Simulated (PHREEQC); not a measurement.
PHREEQC input (ion-association model, wateq4f.dat):

```
SOLUTION 1
  temp 25
  units mmol/kgw
  pH 7 charge
  F 33
  Na 19
  Cl 0.03
END
```

Output (species under 1e-08 mol/kgw left out):

```
Initial solution 1.

-----------------------------Solution composition------------------------------

	Elements           Molality       Moles

	Cl                3.000e-05   3.000e-05
	F                 3.300e-02   3.300e-02
	Na                1.900e-02   1.900e-02

----------------------------Description of solution----------------------------

                                       pH  =   3.306      Charge balance
                                       pe  =   4.000
                        Activity of water  =   0.999
                 Ionic strength (mol/kgw)  =   1.940e-02
                       Mass of water (kg)  =   1.000e+00
                 Total alkalinity (eq/kg)  =  -1.403e-02
                       Temperature (°C)  =  25.00
                  Electrical balance (eq)  =   1.911e-17
 Percent error, 100*(Cat-|An|)/(Cat+|An|)  =   0.00
                               Iterations  =   8
                                  Total H  = 1.110265e+02
                                  Total O  = 5.550622e+01

----------------------------Distribution of species----------------------------

                                               Log       Log       Log    mole V
   Species          Molality    Activity  Molality  Activity     Gamma  cm³/mol

   H+              5.556e-04   4.948e-04    -3.255    -3.306    -0.050      0.00
   H2O             5.551e+01   9.991e-01     1.744    -0.000     0.000     18.07
Cl            3.000e-05
   Cl-             3.000e-05   2.607e-05    -4.523    -4.584    -0.061     (0)
F             3.300e-02
   F-              1.853e-02   1.609e-02    -1.732    -1.793    -0.061     (0)
   HF              1.189e-02   1.194e-02    -1.925    -1.923     0.002     (0)
   HF2-            8.486e-04   7.370e-04    -3.071    -3.133    -0.061     (0)
   H2F2            3.698e-04   3.715e-04    -3.432    -3.430     0.002     (0)
   NaF             1.518e-04   1.525e-04    -3.819    -3.817     0.002     (0)
Na            1.900e-02
   Na+             1.885e-02   1.647e-02    -1.725    -1.783    -0.059     (0)
   NaF             1.518e-04   1.525e-04    -3.819    -3.817     0.002     (0)

------------------------------Saturation indices-------------------------------

  Phase               SI** log IAP   log K(298 K,   1 atm)

  H2(g)           -14.61    -17.76   -3.15  H2
  H2O(g)           -1.51     -0.00    1.51  H2O
  Halite           -7.95     -6.37    1.58  NaCl
  O2(g)           -53.97    -56.86   -2.89  O2

**For a gas, SI = log10(fugacity). Fugacity = pressure * phi / 1 atm.
  For ideal gases, phi = 1.
```

This is a speciation only: nothing precipitates in the calculation. Rows of some solids may be left out of the saturation table. The pe isn't typed and stays at its default of 4, so the indices of metals, sulfur and redox gases mean little.
